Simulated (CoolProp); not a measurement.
A simple Rankine cycle with CF3OCH3 (HFE-143m): condensing at 303.15 K, boiler at 2.99 MPa, turbine inlet 419 K, turbine efficiency 0.7, pump efficiency 0.6, no recuperator. Each further row changes one setting.

The numbers come from the reference Helmholtz-energy equation of state, Akasaka 2012 in CoolProp.

```
case                             thermal efficiency (%)  net work (kJ/kg)  heat in (kJ/kg)  turbine exit temperature (K)  volume ratio over the turbine
-------------------------------  ----------------------  ----------------  ---------------  ----------------------------  -----------------------------
as stated                                           9.3              25.3              273                         371.0                              ?
condensing temperature 295.15 K                       ?              29.6              285                             ?                              ?
boiler pressure 2.09 MPa                            7.5              21.4              285                         385.3                           3.22
turbine efficiency 0.6                                ?                 ?              273                             ?                           4.89
```

**Question.** Complete the blanks.

**Answer.** 
- as stated, volume ratio over the turbine: 4.83
- condensing temperature 295.15 K, thermal efficiency (%): 10.4
- condensing temperature 295.15 K, turbine exit temperature (K): 365.2
- condensing temperature 295.15 K, volume ratio over the turbine: 6.08
- turbine efficiency 0.6, thermal efficiency (%): 7.7
- turbine efficiency 0.6, net work (kJ/kg): 21.1
- turbine efficiency 0.6, turbine exit temperature (K): 374.7
